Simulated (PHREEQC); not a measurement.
Part of a PHREEQC output (ion-association model, phreeqc.dat) (species under 1e-09 mol/kgw left out):

```
Initial solution 1.

-----------------------------Solution composition------------------------------

	Elements           Molality       Moles

	B                 5.800e-04   5.800e-04
	F                 2.707e-01   2.707e-01
	N(-3)             1.328e-01   1.328e-01
	Si                1.400e-03   1.400e-03

----------------------------Description of solution----------------------------

                                       pH  =   3.036      Charge balance
                                       pe  =   4.000
    Specific Conductance (µS/cm,  25°C)  = 12655
                        Density (g/cm³)  =   1.00040
                               Volume (L)  =   1.00731
                        Activity of water  =   0.994
                 Ionic strength (mol/kgw)  =   1.353e-01
                       Mass of water (kg)  =   1.000e+00
                 Total alkalinity (eq/kg)  =  -1.379e-01
                       Temperature (°C)  =  25.00
                  Electrical balance (eq)  =   1.155e-12
 Percent error, 100*(Cat-|An|)/(Cat+|An|)  =   0.00
                               Iterations  =  11
                                  Total H  = 1.116742e+02
                                  Total O  = 5.550622e+01

----------------------------Distribution of species----------------------------

                                               Log       Log       Log    mole V
   Species          Molality    Activity  Molality  Activity     Gamma  cm³/mol

   H+              1.133e-03   9.212e-04    -2.946    -3.036    -0.090      0.00
   H2O             5.551e+01   9.939e-01     1.744    -0.003     0.000     18.07
B             5.800e-04
   BF4-            5.778e-04   4.419e-04    -3.238    -3.355    -0.116     (0)
   BF3OH-          2.163e-06   1.654e-06    -5.665    -5.781    -0.116     (0)
   BF2(OH)2-       3.008e-08   2.300e-08    -7.522    -7.638    -0.116     (0)
F             2.707e-01
   F-              9.585e-02   7.075e-02    -1.018    -1.150    -0.132     -1.00
   HF              9.475e-02   9.775e-02    -1.023    -1.010     0.014     12.50
   HF2-            3.470e-02   2.654e-02    -1.460    -1.576    -0.116     22.38
   SiF6-2          1.400e-03   4.768e-04    -2.854    -3.322    -0.468     43.84
   BF4-            5.778e-04   4.419e-04    -3.238    -3.355    -0.116     (0)
   BF3OH-          2.163e-06   1.654e-06    -5.665    -5.781    -0.116     (0)
   BF2(OH)2-       3.008e-08   2.300e-08    -7.522    -7.638    -0.116     (0)
N(-3)         1.328e-01
   NH4+            1.328e-01   9.530e-02    -0.877    -1.021    -0.144     18.20
   NH3             5.715e-08   5.896e-08    -7.243    -7.229     0.014     24.42
Si            1.400e-03
   SiF6-2          1.400e-03   4.768e-04    -2.854    -3.322    -0.468     43.84

------------------------------Saturation indices-------------------------------

  Phase               SI** log IAP   log K(298 K,   1 atm)

  Chalcedony      -10.91    -14.46   -3.55  SiO2
  H2(g)           -14.12    -17.22   -3.10  H2
  H2O(g)           -1.51     -0.00    1.50  H2O
  NH3(g)           -9.03     -7.23    1.80  NH3
  O2(g)           -55.05    -57.94   -2.89  O2
  Quartz          -10.48    -14.46   -3.98  SiO2
  SiO2(a)         -11.75    -14.46   -2.71  SiO2

**For a gas, SI = log10(fugacity). Fugacity = pressure * phi / 1 atm.
  For ideal gases, phi = 1.
```

**Question.** What share of the F does its main species hold, and what mean charge does dissolved F carry?

**Answer.** F- holds 35 % of the F; over all its species the charge per F is -0.49.

No solid was allowed to form. Complexes and solids missing from the database can't appear. SiF6-2 is the database's only silicon fluoride. Real BF4- forms and hydrolyses slowly; the run takes it at equilibrium. Rows of some solids may be left out of the saturation table. The pe isn't typed and stays at its default of 4, so the indices of metals, sulfur and redox gases mean little. The printed conductance leaves out ions that have no diffusion coefficient in the database.
